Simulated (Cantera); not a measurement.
Standard-state values (1 bar) from the NASA 1993 polynomials, evaluated with Cantera. Values are per mole of reaction as written; species without (g) are pure solids or liquids, kept so even where they would boil at 1 bar.

2 BF3(g) + N2(g) = 2 BN + 6 F(g)

```tsv
T (K)	ΔH° (kJ)	ΔS° (J/K)	ΔG° (kJ)	log10 K
300	?	?	?	?
2148	2304.8	350.7	1551.4	-37.73
2198	2306.0	351.3	1533.8	-36.45
2248	2307.3	351.9	1516.3	-35.23
2298	2308.5	352.4	1498.7	-34.06
2348	2309.8	352.9	1481.0	-32.95
2398	2311.0	353.5	1463.4	-31.88
2448	2312.2	354.0	1445.7	-30.85
2498	?	?	?	?
2548	?	?	?	?
```

What belongs in the gaps?


- 300, ΔH° (kJ): 2245.9
- 300, ΔS° (J/K): 282.0
- 300, ΔG° (kJ): 2161.3
- 300, log10 K: -376.30
- 2498, ΔH° (kJ): 2313.3
- 2498, ΔS° (J/K): 354.4
- 2498, ΔG° (kJ): 1428.0
- 2498, log10 K: -29.86
- 2548, ΔH° (kJ): 2314.5
- 2548, ΔS° (J/K): 354.9
- 2548, ΔG° (kJ): 1410.2
- 2548, log10 K: -28.91
